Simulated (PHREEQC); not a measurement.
Part of a PHREEQC output (ion-association model, wateq4f.dat) (species under 1e-09 mol/kgw left out):

```
Initial solution 1.

-----------------------------Solution composition------------------------------

	Elements           Molality       Moles

	C(4)              9.100e-02   9.100e-02
	Cl                4.400e-02   4.400e-02
	Fe(2)             2.200e-02   2.200e-02
	Na                2.010e-01   2.010e-01
	S(-2)             1.100e-01   1.100e-01

----------------------------Description of solution----------------------------

                                       pH  =   8.320      Charge balance
                                       pe  =   4.000
                        Activity of water  =   0.993
                 Ionic strength (mol/kgw)  =   1.966e-01
                       Mass of water (kg)  =   1.000e+00
                 Total alkalinity (eq/kg)  =   2.010e-01
                       Total CO2 (mol/kg)  =   9.100e-02
                       Temperature (°C)  =  15.00
                  Electrical balance (eq)  =   5.196e-17
 Percent error, 100*(Cat-|An|)/(Cat+|An|)  =   0.00
                               Iterations  =   8
                                  Total H  = 1.112119e+02
                                  Total O  = 5.577847e+01

----------------------------Distribution of species----------------------------

                                               Log       Log       Log    mole V
   Species          Molality    Activity  Molality  Activity     Gamma  cm³/mol

   OH-             1.313e-06   9.346e-07    -5.882    -6.029    -0.148     (0)
   H+              5.982e-09   4.790e-09    -8.223    -8.320    -0.097      0.00
   H2O             5.551e+01   9.932e-01     1.744    -0.003     0.000     18.03
C(4)          9.100e-02
   HCO3-           8.281e-02   6.213e-02    -1.082    -1.207    -0.125     (0)
   NaHCO3          4.873e-03   5.099e-03    -2.312    -2.293     0.020     (0)
   CO3-2           1.526e-03   4.836e-04    -2.816    -3.315    -0.499     (0)
   NaCO3-          1.039e-03   7.799e-04    -2.983    -3.108    -0.125     (0)
   CO2             7.512e-04   7.860e-04    -3.124    -3.105     0.020     (0)
   FeCO3           4.508e-08   4.716e-08    -7.346    -7.326     0.020     (0)
   FeHCO3+         3.365e-08   2.526e-08    -7.473    -7.598    -0.125     (0)
Cl            4.400e-02
   Cl-             4.400e-02   3.154e-02    -1.357    -1.501    -0.145     (0)
Fe(2)         2.200e-02
   Fe(HS)3-        1.831e-02   1.374e-02    -1.737    -1.862    -0.125     (0)
   Fe(HS)2         3.693e-03   3.864e-03    -2.433    -2.413     0.020     (0)
   FeCO3           4.508e-08   4.716e-08    -7.346    -7.326     0.020     (0)
   FeHCO3+         3.365e-08   2.526e-08    -7.473    -7.598    -0.125     (0)
   Fe+2            1.216e-08   4.065e-09    -7.915    -8.391    -0.476     (0)
Na            2.010e-01
   Na+             1.951e-01   1.459e-01    -0.710    -0.836    -0.126     (0)
   NaHCO3          4.873e-03   5.099e-03    -2.312    -2.293     0.020     (0)
   NaCO3-          1.039e-03   7.799e-04    -2.983    -3.108    -0.125     (0)
S(-2)         1.100e-01
   HS-             4.587e-02   3.266e-02    -1.338    -1.486    -0.148     (0)
   Fe(HS)3-        1.831e-02   1.374e-02    -1.737    -1.862    -0.125     (0)
   Fe(HS)2         3.693e-03   3.864e-03    -2.433    -2.413     0.020     (0)
   H2S             1.817e-03   1.901e-03    -2.741    -2.721     0.020     (0)
   S-2             1.330e-06   4.054e-07    -5.876    -6.392    -0.516     (0)

------------------------------Saturation indices-------------------------------

  Phase               SI** log IAP   log K(288 K,   1 atm)

  CO2(g)           -1.76     -3.10   -1.34  CO2
  FeS(ppt)          2.36     -1.56   -3.92  FeS
  H2(g)           -24.64    -27.74   -3.11  H2
  H2O(g)           -1.78     -0.00    1.78  H2O
  H2S(g)           -1.84     -2.72   -0.88  H2S
  Halite           -3.90     -2.34    1.56  NaCl
  Mackinawite       3.09     -1.56   -4.65  FeS
  Nahcolite        -1.40     -2.04   -0.64  NaHCO3
  Natron           -3.31     -5.02   -1.71  Na2CO3:10H2O
  O2(g)           -37.42    -40.24   -2.81  O2
  Pyrite           32.04     13.28  -18.77  FeS2
  Siderite         -0.88    -11.71  -10.83  FeCO3
  Siderite(d)(3)   -1.26    -11.71  -10.45  FeCO3
  Sulfur           16.83      1.61  -15.23  S
  Thermonatrite    -5.19     -4.99    0.20  Na2CO3:H2O
  Trona            -6.70     -7.04   -0.34  NaHCO3:Na2CO3:2H2O

**For a gas, SI = log10(fugacity). Fugacity = pressure * phi / 1 atm.
  For ideal gases, phi = 1.
```

Question: What share of the Fe does its main species hold, and what mean charge does dissolved Fe carry?

Answer: Fe(HS)3- holds 83 % of the Fe; over all its species the charge per Fe is -0.83.

Precipitation was switched off in this run. The polysulfide entries of wateq4f.dat were taken out for this run. Rows of some solids may be left out of the saturation table. The pe isn't typed and stays at its default of 4, so the indices of metals, sulfur and redox gases mean little. Solids whose constants lack an enthalpy keep their 25 °C log K in the table.
